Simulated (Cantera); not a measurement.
# Gas-phase reforming

An isothermal, constant-pressure homogeneous reactor starts with CH₄ : CO₂ : N₂ = 1 : 0.73 : 0.026 (molar parts), at 2200 K and 4.93 atm.

Detailed kinetics in Cantera: GRI-Mech 3.0 (53 species, 325 reactions).

```tsv
t (s)	x CH₄	x CO₂	x OH	x CO	x CH₂CO	x HO₂	x H₂O₂
7.00e-6	0.238	0.313	3.09e-5	0.0282	3.29e-5	1.11e-10	3.46e-11
6.30e-5	0.0388	0.103	9.23e-5	0.188	0.000197	1.80e-10	2.73e-10
0.000566	0.0125	0.0181	6.55e-5	0.328	9.95e-5	4.78e-11	1.33e-10
0.00509	0.00432	0.00230	7.50e-6	0.408	8.04e-6	<1e-12	1.75e-12
0.0458	0.00194	1.92e-6	6.21e-9	0.419	1.31e-6	<1e-12	<1e-12
0.412	0.00194	1.80e-6	5.82e-9	0.419	1.31e-6	<1e-12	<1e-12
3.71	0.00194	1.80e-6	5.83e-9	0.419	1.31e-6	<1e-12	<1e-12
33.4	0.00191	1.82e-6	5.90e-9	0.419	1.29e-6	<1e-12	<1e-12
300	0.00184	1.88e-6	6.09e-9	0.419	1.24e-6	<1e-12	<1e-12
```
x: mole fraction; the columns are a selection and need not sum to one.

Equilibrium at this temperature and pressure: CH₄ 0.00184, CO₂ 1.89e-6, OH 6.14e-9, CO 0.419, CH₂CO 1.24e-6, HO₂ <1e-12, H₂O₂ <1e-12 (gas phase only).
